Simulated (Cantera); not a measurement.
Input: 1 mol Si₂H₆, 0.22 mol NO, 4.7 mol H₂, a varied amount of O₃, equilibrated at 1.00 bar.

These are equilibrium values from Cantera (NASA tables, ideal gas, pure condensed phases), not measurements of a reactor. Candidate condensed phases: H₂O, Si, SiO₂, Si₂N₂O, Si₃N₄; 35 gas species. The feed counts by its element totals alone. Each liquid is taken as pure. Mutual solubility and eutectic melting of coexisting phases are not modelled. The tables hold silica as quartz up to 1696 K and as liquid above; real silica turns to tridymite and cristobalite and melts near 1996 K. Rates play no part.

Question: What condenses at these points (T in K, n(O₃) in mol): (1023, 1.5); (1423, 0.19); (1223, 0.11); (1923, 0.11); (1923, 0.89); (1123, 0.19); (1823, 2.5)?

Answer: 
| T (K) | n(O₃) in mol | condensed phases | Si condensed (%) |
|---|---|---|---|
| 1023 | 1.5 | SiO₂ | 100.0 |
| 1423 | 0.19 | Si + SiO₂ + Si₂N₂O | 100.0 |
| 1223 | 0.11 | Si + SiO₂ + Si₂N₂O | 100.0 |
| 1923 | 0.11 | Si + Si₂N₂O | 77.1 |
| 1923 | 0.89 | SiO₂ + Si₂N₂O | 57.3 |
| 1123 | 0.19 | Si + SiO₂ + Si₂N₂O | 100.0 |
| 1823 | 2.5 | SiO₂ | 100.0 |
